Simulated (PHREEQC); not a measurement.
PHREEQC input (ion-association model, phreeqc.dat):

```
SOLUTION 1
  temp 20
  units mol/kgw
  pH 7 charge
END
SELECTED_OUTPUT 1
  -reset false
  -pH true
  -pe true
  -ionic_strength true
  -water true
  -totals C Si C(-4) C(4)
  -molalities H+ H4SiO4 CO3-2 OH- O2 HCO3- CO2 (CO2)2 H3SiO4- H2SiO4-2
  -equilibrium_phases Quartz
  -saturation_indices SiO2(a)
PRINT
  -reset false
USE solution 1
EQUILIBRIUM_PHASES 1
  Quartz 0 0.5
  O2(g) -0.68 10
  CO2(g) -5 10
END
# ... the last block is repeated for the other 10 points of log pCO2 (atm)
```

Selected output (columns that matter, 11 of 11 rows; log pCO2 (atm) added in front):

```
log pCO2 (atm)	pH	mu	C	Si	m_H+	m_H4SiO4	m_OH-	m_CO2
-5	6.372	4.2497e-07	7.7485e-07	8.807e-05	4.2493e-07	8.8045e-05	1.6134e-08	3.9166e-07
-4.5	6.1371	7.3004e-07	1.9442e-06	8.806e-05	7.3e-07	8.8045e-05	9.3962e-09	1.2385e-06
-4	5.8921	1.2837e-06	5.1864e-06	8.8053e-05	1.2837e-06	8.8045e-05	5.3469e-09	3.9166e-06
-3.5	5.6437	2.2753e-06	1.4653e-05	8.8049e-05	2.2753e-06	8.8045e-05	3.0193e-09	1.2385e-05
-3	5.3942	4.0436e-06	4.3205e-05	8.8047e-05	4.0436e-06	8.8045e-05	1.7008e-09	3.9166e-05
-2.5	5.1444	7.1935e-06	0.00013104	8.8046e-05	7.1935e-06	8.8044e-05	9.5757e-10	0.00012385
-2	4.8945	1.2803e-05	0.00040444	8.8044e-05	1.2803e-05	8.8043e-05	5.3911e-10	0.00039163
-1.5	4.6445	2.2797e-05	0.0012611	8.8041e-05	2.2797e-05	8.804e-05	3.0361e-10	0.0012383
-1	4.3946	4.0603e-05	0.0039553	8.8032e-05	4.0603e-05	8.8032e-05	1.7108e-10	0.0039143
-0.5	4.1449	7.2325e-05	0.012439	8.8006e-05	7.2325e-05	8.8006e-05	9.649e-11	0.012362
0	3.8959	0.00012873	0.039113	8.7925e-05	0.00012873	8.7925e-05	5.4531e-11	0.038937
```

Species that the database lacks are ignored.
